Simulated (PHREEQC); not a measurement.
1 kg of water holding 18 mmol/kgw H3BO3 and 19 mmol/kgw NaCl is evaporated at 25 °C; the solids stay in contact with the brine. No CO2 enters from the air. Solids allowed: Halite, Borax, Boric_acid,s, NaBO2:4H2O, NaB5O8:5H2O, Teepleite. Others were left out.

The numbers come from PHREEQC with the Pitzer model, pitzer.dat.

| water left (kg) | ionic strength | water activity | Boric_acid,s (mol) | Cl in solution (mol/kgw) | Na in solution (mol/kgw) |
|---|---|---|---|---|---|
| 1 | 0.0190 | 0.999 | 0 | 0.0190 | 0.0190 |
| 0.6755 | 0.0281 | 0.999 | 0 | 0.0281 | 0.0281 |
| 0.4563 | 0.0416 | 0.998 | 0 | 0.0416 | 0.0416 |
| 0.3082 | 0.0616 | 0.997 | 0 | 0.0616 | 0.0616 |
| 0.2082 | 0.0913 | 0.995 | 0 | 0.0913 | 0.0913 |
| 0.1407 | 0.135 | 0.993 | 0 | 0.135 | 0.135 |
| 0.09502 | 0.200 | 0.990 | 0 | 0.200 | 0.200 |
| 0.05275 | 0.360 | 0.982 | 0 | 0.360 | 0.360 |
| 0.03564 | 0.533 | 0.974 | 0 | 0.533 | 0.533 |
| 0.02407 | 0.789 | 0.961 | 0 | 0.789 | 0.789 |
| 0.01627 | 1.17 | 0.945 | 0.00258 | 1.17 | 1.17 |
| 0.01099 | 1.73 | 0.926 | 0.00751 | 1.73 | 1.73 |
| 0.007427 | 2.56 | 0.895 | 0.0108 | 2.56 | 2.56 |
| 0.005012 | 3.79 | 0.846 | 0.0131 | 3.79 | 3.79 |

Boric_acid,s from water left = 0.01627 kg (pH 3.34).
